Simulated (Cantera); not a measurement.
An adiabatic, constant-pressure homogeneous reactor starts with C2H4 : O2 : N2 = 1 : 3.61 : 13.6 (molar parts), equivalence ratio 0.83, at 1200 K and 1.00 atm. Integrator tolerance rtol = 1e-08.

Computed with Cantera and GRI-Mech 3.0 (53 species, 325 reactions). GRI-Mech 3.0 was tuned for natural gas; its chemistry of ethylene as a main component is partial and can be far from experiment.

Question: What does this change do: pressure from 1.00 atm to 9.87 atm?

Answer: 
```tsv
quantity	before	after
time of steepest temperature rise	0.400 ms	0.949 ms
temperature at 3.00 s	2634 K	2756 K
equilibrium temperature	2634 K	2756 K
x(C2H4) at 3.00 s	<1e-12 (gas-phase equilibrium <1e-12)	<1e-12 (gas-phase equilibrium <1e-12)
x(O2) at 3.00 s	0.0385 (gas-phase equilibrium 0.0385)	0.0338 (gas-phase equilibrium 0.0338)
x(CO) at 3.00 s	0.0288 (gas-phase equilibrium 0.0288)	0.0193 (gas-phase equilibrium 0.0193)
x(CH2CO) at 3.00 s	<1e-12 (gas-phase equilibrium <1e-12)	<1e-12 (gas-phase equilibrium <1e-12)
x(CO2) at 3.00 s	0.0783 (gas-phase equilibrium 0.0783)	0.0888 (gas-phase equilibrium 0.0888)
x(O) at 3.00 s	0.00532 (gas-phase equilibrium 0.00532)	0.00266 (gas-phase equilibrium 0.00266)
```

Question: What does this change do: 1.1 parts CO2 added?

Answer: 
```
quantity                                                            before                                    after
---------------------------------  ---------------------------------------  ---------------------------------------
time of steepest temperature rise                                 0.400 ms                                 0.428 ms
temperature at 3.00 s                                               2634 K                                   2544 K
equilibrium temperature                                             2634 K                                   2544 K
x(C2H4) at 3.00 s                    <1e-12 (gas-phase equilibrium <1e-12)    <1e-12 (gas-phase equilibrium <1e-12)
x(O2) at 3.00 s                      0.0385 (gas-phase equilibrium 0.0385)    0.0386 (gas-phase equilibrium 0.0386)
x(CO) at 3.00 s                      0.0288 (gas-phase equilibrium 0.0288)    0.0299 (gas-phase equilibrium 0.0299)
x(CH2CO) at 3.00 s                   <1e-12 (gas-phase equilibrium <1e-12)    <1e-12 (gas-phase equilibrium <1e-12)
x(CO2) at 3.00 s                     0.0783 (gas-phase equilibrium 0.0783)      0.127 (gas-phase equilibrium 0.127)
x(O) at 3.00 s                     0.00532 (gas-phase equilibrium 0.00532)  0.00352 (gas-phase equilibrium 0.00352)
```
